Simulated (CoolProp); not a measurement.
The fluid at 404.69 K and 0.683 MPa flows at 0.053 m/s in a round tube of 1 mm bore and 45 µm roughness, fully developed (64/Re and Nu = 3.66 if laminar; Colebrook and Gnielinski if turbulent). The same conditions are run with several fluids, on thermodynamics alone (safety and materials aside).

Model: reference Helmholtz-energy equation of state of each fluid (R245fa: Akasaka 2015; c-C4F8 (RC318): Platzer 1990; R227EA: Lemmon 2016; R404A: Lemmon 2003; CHF3 (R23): Penoncello 2003), in CoolProp. The equations of Platzer and Polt are older, rougher fits. Blends and air are pseudo-pure fits.

| fluid | Reynolds number | Darcy friction factor | pressure drop (Pa/m) | heat-transfer coefficient (W/(m² K)) | mass flow (kg/h) |
|---|---|---|---|---|---|
| R245fa | 97.0 | 0.660 | ___ | 94.2 | 0.00444 |
| c-C4F8 (RC318) | 146 | 0.438 | 27.0 | 72.8 | 0.00657 |
| R227EA | 123 | 0.521 | 27.0 | 80.8 | 0.00552 |
| R404A | 66.4 | ___ | ___ | 79.9 | 0.00309 |
| CHF3 (R23) | 38.9 | 1.65 | 33.5 | 73.2 | 0.00217 |

### Question
Complete the blanks.

### Answer

- R245fa, pressure drop (Pa/m): 27.4
- R404A, Darcy friction factor: 0.964
- R404A, pressure drop (Pa/m): 27.9

Transport values come from each fluid's own correlations; those of R245fa, c-C4F8 (RC318), R227EA are estimates that may be off by 10 % or more.
